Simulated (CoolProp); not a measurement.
A single-stage vapour-compression cycle with CF3OCH3 (HFE-143m): evaporating at 287.15 K (dew point), condensing at 312.15 K (bubble point), superheat 10 K, subcooling 0 K, compressor efficiency 0.75, no pressure losses. Each further row changes one setting.

Model: reference Helmholtz-energy equation of state, Akasaka 2012, in CoolProp.

| case | cooling COP | pressure ratio | discharge temperature (K) | refrigerating effect (kJ/kg) | volumetric capacity (kJ/m³) |
|---|---|---|---|---|---|
| as stated | 7.50 | 2.06 | 326.7 | 160 | 2990 |
| evaporating temperature 292.15 K | [?] | 1.77 | 325.6 | 164 | 3560 |
| condensing temperature 307.15 K | [?] | 1.80 | 321.0 | 168 | 3130 |
| subcooling 5 K | 7.85 | 2.06 | 326.7 | 168 | 3130 |
| superheat 20 K | 7.58 | 2.06 | [?] | 171 | 3030 |
| compressor efficiency 0.65 | [?] | 2.06 | [?] | 160 | 2990 |

Problem. Fill in the missing entries.

Solution. 
- evaporating temperature 292.15 K, cooling COP: 9.74
- condensing temperature 307.15 K, cooling COP: 9.65
- superheat 20 K, discharge temperature (K): 336.8
- compressor efficiency 0.65, cooling COP: 6.50
- compressor efficiency 0.65, discharge temperature (K): 329.6
